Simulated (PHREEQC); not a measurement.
PHREEQC input (ion-association model, phreeqc.dat):

```
SOLUTION 1
  temp 67
  units mmol/kgw
  pH 7 charge
  N(5) 13
  Na 13
END
```

Output (species under 1e-12 mol/kgw left out):

```
Initial solution 1.

-----------------------------Solution composition------------------------------

	Elements           Molality       Moles

	N(5)              1.300e-02   1.300e-02
	Na                1.300e-02   1.300e-02

----------------------------Description of solution----------------------------

                                       pH  =   6.424      Charge balance
                                       pe  =   4.000
    Specific Conductance (µS/cm,  67°C)  = 3061
                        Density (g/cm³)  =   0.98013
                               Volume (L)  =   1.02140
                        Activity of water  =   1.000
                 Ionic strength (mol/kgw)  =   1.300e-02
                       Mass of water (kg)  =   1.000e+00
                 Total alkalinity (eq/kg)  =  -2.199e-17
                       Temperature (°C)  =  67.00
                  Electrical balance (eq)  =   4.351e-16
 Percent error, 100*(Cat-|An|)/(Cat+|An|)  =   0.00
                               Iterations  =   4
                                  Total H  = 1.110124e+02
                                  Total O  = 5.554522e+01

----------------------------Distribution of species----------------------------

                                               Log       Log       Log    mole V
   Species          Molality    Activity  Molality  Activity     Gamma  cm³/mol

   H+              4.198e-07   3.767e-07    -6.377    -6.424    -0.047      0.00
   OH-             4.198e-07   3.692e-07    -6.377    -6.433    -0.056     -4.01
   H2O             5.551e+01   9.996e-01     1.744    -0.000     0.000     18.39
N(5)          1.300e-02
   NO3-            1.300e-02   1.141e-02    -1.886    -1.943    -0.057     31.90
Na            1.300e-02
   Na+             1.300e-02   1.149e-02    -1.886    -1.940    -0.054     -0.02

------------------------------Saturation indices-------------------------------

  Phase               SI** log IAP   log K(340 K,   1 atm)

  H2(g)           -21.02    -24.16   -3.14  H2
  H2O(g)           -0.57     -0.00    0.57  H2O
  O2(g)           -29.10    -32.19   -3.08  O2

**For a gas, SI = log10(fugacity). Fugacity = pressure * phi / 1 atm.
  For ideal gases, phi = 1.
```

This is a speciation only: nothing precipitates in the calculation. Away from 25 °C the constants follow the database's enthalpies or fits; those with neither stay at their 25 °C values. Rows of some solids may be left out of the saturation table. The pe isn't typed and stays at its default of 4, so the indices of metals, sulfur and redox gases mean little. Solids whose constants lack an enthalpy keep their 25 °C log K in the table.
